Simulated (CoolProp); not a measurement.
A single-stage vapour-compression cycle with the fluid: evaporating at 203.15 K (dew point), condensing at 235.15 K (bubble point), superheat 8 K, subcooling 0 K, compressor efficiency 0.9, no pressure losses. The same conditions are run with several fluids, on thermodynamics alone (safety and materials aside).

Model: reference Helmholtz-energy equation of state of each fluid (ethylene: Smukala 2000; R1234yf: Lemmon 2022; CH2F2 (R32): Tillner-Roth 1997; CH3F (R41): Lemmon 2006; hydrogen chloride: Thol 2018; carbonyl sulfide: Lemmon 2006), in CoolProp.

| fluid | cooling COP | pressure ratio | discharge temperature (K) | refrigerating effect (kJ/kg) | volumetric capacity (kJ/m³) |
|---|---|---|---|---|---|
| ethylene | 4.55 | 2.98 | 277.4 | 352 | ? |
| R1234yf | ? | 6.16 | ? | 169 | 123 |
| CH2F2 (R32) | 4.79 | 5.38 | 308.5 | 356 | 388 |
| CH3F (R41) | 4.75 | 3.93 | 298.0 | 417 | 1330 |
| hydrogen chloride | 4.67 | 3.71 | 315.3 | 379 | 1820 |
| carbonyl sulfide | 4.88 | 4.72 | 303.7 | 289 | 365 |

Task: Fill in the missing entries.

Result: 
- ethylene, volumetric capacity (kJ/m³): 3200
- R1234yf, cooling COP: 5.04
- R1234yf, discharge temperature (K): 256.9
